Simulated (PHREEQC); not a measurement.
PHREEQC input (ion-association model, wateq4f.dat):

```
SOLUTION 1
  temp 55
  units mmol/kgw
  pH 7 charge
  N(5) 9
  Pb 4.5
  Cl 0.061
  Na 0.061
END
```

Output (species under 1e-10 mol/kgw left out):

```
Initial solution 1.

-----------------------------Solution composition------------------------------

	Elements           Molality       Moles

	Cl                6.100e-05   6.100e-05
	N(5)              9.000e-03   9.000e-03
	Na                6.100e-05   6.100e-05
	Pb                4.500e-03   4.500e-03

----------------------------Description of solution----------------------------

                                       pH  =   5.117      Charge balance
                                       pe  =   4.000
                        Activity of water  =   1.000
                 Ionic strength (mol/kgw)  =   1.288e-02
                       Mass of water (kg)  =   1.000e+00
                 Total alkalinity (eq/kg)  =   6.429e-19
                       Temperature (°C)  =  55.00
                  Electrical balance (eq)  =   6.253e-16
 Percent error, 100*(Cat-|An|)/(Cat+|An|)  =   0.00
                               Iterations  =   6
                                  Total H  = 1.110125e+02
                                  Total O  = 5.553323e+01

----------------------------Distribution of species----------------------------

                                               Log       Log       Log    mole V
   Species          Molality    Activity  Molality  Activity     Gamma  cm³/mol

   H+              8.484e-06   7.636e-06    -5.071    -5.117    -0.046      0.00
   OH-             1.048e-08   9.253e-09    -7.980    -8.034    -0.054     (0)
   H2O             5.551e+01   9.998e-01     1.744    -0.000     0.000     18.28
Cl            6.100e-05
   Cl-             5.087e-05   4.493e-05    -4.294    -4.347    -0.054     (0)
   PbCl+           1.013e-05   8.967e-06    -4.994    -5.047    -0.053     (0)
   PbCl2           3.826e-10   3.837e-10    -9.417    -9.416     0.001     (0)
N(5)          9.000e-03
   NO3-            8.674e-03   7.642e-03    -2.062    -2.117    -0.055     (0)
   PbNO3+          3.257e-04   2.883e-04    -3.487    -3.540    -0.053     (0)
Na            6.100e-05
   Na+             6.100e-05   5.408e-05    -4.215    -4.267    -0.052     (0)
Pb            4.500e-03
   Pb+2            4.155e-03   2.551e-03    -2.381    -2.593    -0.212     (0)
   PbNO3+          3.257e-04   2.883e-04    -3.487    -3.540    -0.053     (0)
   PbCl+           1.013e-05   8.967e-06    -4.994    -5.047    -0.053     (0)
   PbOH+           7.356e-06   6.511e-06    -5.133    -5.186    -0.053     (0)
   Pb2OH+3         1.114e-06   3.718e-07    -5.953    -6.430    -0.477     (0)
   Pb3(OH)4+2      6.247e-10   3.835e-10    -9.204    -9.416    -0.212     (0)
   PbCl2           3.826e-10   3.837e-10    -9.417    -9.416     0.001     (0)
   Pb(OH)2         3.307e-10   3.317e-10    -9.481    -9.479     0.001     (0)

------------------------------Saturation indices-------------------------------

  Phase               SI** log IAP   log K(328 K,   1 atm)

  Cotunnite        -6.89    -11.29   -4.39  PbCl2
  H2(g)           -18.23    -21.50   -3.27  H2
  H2O(g)           -0.80     -0.00    0.80  H2O
  Halite          -10.26     -8.61    1.64  NaCl
  Litharge         -3.98      7.64   11.62  PbO
  Massicot         -4.14      7.64   11.79  PbO
  Minium          -25.65     41.16   66.80  Pb3O4
  O2(g)           -37.53    -40.58   -3.05  O2
  Pb(OH)2           0.43      7.64    7.21  Pb(OH)2
  Pb2O(OH)2       -10.92     15.28   26.20  PbO:Pb(OH)2
  Pb2O3           -27.52     33.52   61.04  Pb2O3
  PbMetal         -14.89    -10.59    4.30  Pb
  PbO:0.3H2O       -5.34      7.64   12.98  PbO:0.33H2O
  Plattnerite     -18.69     25.87   44.56  PbO2

**For a gas, SI = log10(fugacity). Fugacity = pressure * phi / 1 atm.
  For ideal gases, phi = 1.
```

Precipitation was switched off in this run. The solution is supersaturated, for example in Pb(OH)2, so a real one may precipitate; this is no full list. At this temperature some constants are extrapolated from 25 °C, and those without enthalpy data are left unchanged. Rows of some solids may be left out of the saturation table. The pe isn't typed and stays at its default of 4, so the indices of metals, sulfur and redox gases mean little. Solids whose constants lack an enthalpy keep their 25 °C log K in the table.
